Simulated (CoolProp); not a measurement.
The fluid at 251.17 K and 6.5 MPa is throttled through a valve to 1.49 MPa with no heat exchange. The same conditions are run with several fluids, on thermodynamics alone (safety and materials aside).

The numbers come from the reference Helmholtz-energy equation of state of each fluid (R1132(E): Akasaka 2024; toluene: Lemmon 2006; hydrogen chloride: Thol 2018; propane: Lemmon 2009; R1234yf: Lemmon 2022) in CoolProp.

Question: Rank R1132(E), toluene, hydrogen chloride, propane, R1234yf by temperature change (K), highest first.

Answer: toluene (+2.6), propane (+1.8), R1234yf (+1.5), R1132(E) (+1.1), hydrogen chloride (+0.5)

| fluid | final density (kg/m³) |
|---|---|
| R1132(E) | 1070 |
| toluene | 904 |
| hydrogen chloride | 1010 |
| propane | 557 |
| R1234yf | 1240 |
